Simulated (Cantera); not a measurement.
Charge: 1 mol Al, 0.24 mol H₂O, 11 mol H₂.

Cantera equilibrium calculation (NASA polynomials, part measured and part estimated; ideal gas, pure solids and liquids). Candidate condensed phases: Al, Al₂O₃, H₂O; 19 gas species. Mutual solubility and eutectic melting of coexisting phases are not modelled. Gases not in the tables: Al(OH)₃. The numbers say what is thermodynamically allowed, not how fast it happens.

Task: What condenses at these points (T in °C, P in Pa): (1227, 35); (1052, 120); (1152, 1600); (1027, 35); (1177, 10); (1177, 19000)?

Result: 
```tsv
T (°C)	P in Pa	condensed phases	Al condensed (%)
1227	35	Al	5.9
1052	120	Al + Al₂O₃	99.2
1152	1600	Al + Al₂O₃	99.4
1027	35	Al + Al₂O₃	98.4
1177	10	gas only	0.0
1177	19000	Al + Al₂O₃	99.9
```
